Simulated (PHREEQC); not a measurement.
HCl is added in steps, without added water, to 1 kg of water holding 1 mmol/kgw H3AsO3, 7.6 mmol/kgw NH3 and 0.055 mmol/kgw NaCl, at 25 °C. The system is closed to oxygen. CO2 from the air is kept out. The run lets Arsenolite, Halite precipitate or redissolve, and no other solid.

Base run: PHREEQC, ion-association model, wateq4f.dat. Each further column changes one thing. The table gives H2AsO3- (mol/kgw).

```json
[
 {"HCl added (mol)": "0", "base": "0.000896", "Debye-Hückel limiting law": "0.000896", "all activity coefficients set to 1": "0.000893", "Davies equation for every ion": "0.000896", "metal-ligand complexes left out": "0.000896"},
 {"HCl added (mol)": "0.00275", "base": "0.000635", "Debye-Hückel limiting law": "0.000636", "all activity coefficients set to 1": "0.000621", "Davies equation for every ion": "0.000635", "metal-ligand complexes left out": "0.000635"},
 {"HCl added (mol)": "0.0055", "base": "0.000310", "Debye-Hückel limiting law": "0.000311", "all activity coefficients set to 1": "(withheld)", "Davies equation for every ion": "0.000310", "metal-ligand complexes left out": "0.000310"},
 {"HCl added (mol)": "0.00825", "base": "1.31e-9", "Debye-Hückel limiting law": "(withheld)", "all activity coefficients set to 1": "(withheld)", "Davies equation for every ion": "1.32e-9", "metal-ligand complexes left out": "1.31e-9"},
 {"HCl added (mol)": "0.011", "base": "2.55e-10", "Debye-Hückel limiting law": "(withheld)", "all activity coefficients set to 1": "2.08e-10", "Davies equation for every ion": "2.59e-10", "metal-ligand complexes left out": "2.55e-10"},
 {"HCl added (mol)": "0.01375", "base": "1.44e-10", "Debye-Hückel limiting law": "(withheld)", "all activity coefficients set to 1": "1.15e-10", "Davies equation for every ion": "1.46e-10", "metal-ligand complexes left out": "1.44e-10"},
 {"HCl added (mol)": "0.0165", "base": "1.01e-10", "Debye-Hückel limiting law": "(withheld)", "all activity coefficients set to 1": "7.92e-11", "Davies equation for every ion": "1.03e-10", "metal-ligand complexes left out": "1.01e-10"},
 {"HCl added (mol)": "0.01925", "base": "7.81e-11", "Debye-Hückel limiting law": "8.38e-11", "all activity coefficients set to 1": "6.04e-11", "Davies equation for every ion": "7.98e-11", "metal-ligand complexes left out": "7.81e-11"},
 {"HCl added (mol)": "0.022", "base": "6.40e-11", "Debye-Hückel limiting law": "6.92e-11", "all activity coefficients set to 1": "4.88e-11", "Davies equation for every ion": "6.55e-11", "metal-ligand complexes left out": "6.40e-11"}
]
```

Problem. What belongs in the gaps?

Solution. 
- 0.0055, all activity coefficients set to 1: 0.000295
- 0.00825, Debye-Hückel limiting law: 1.35e-9
- 0.00825, all activity coefficients set to 1: 1.09e-9
- 0.011, Debye-Hückel limiting law: 2.66e-10
- 0.01375, Debye-Hückel limiting law: 1.51e-10
- 0.0165, Debye-Hückel limiting law: 1.07e-10
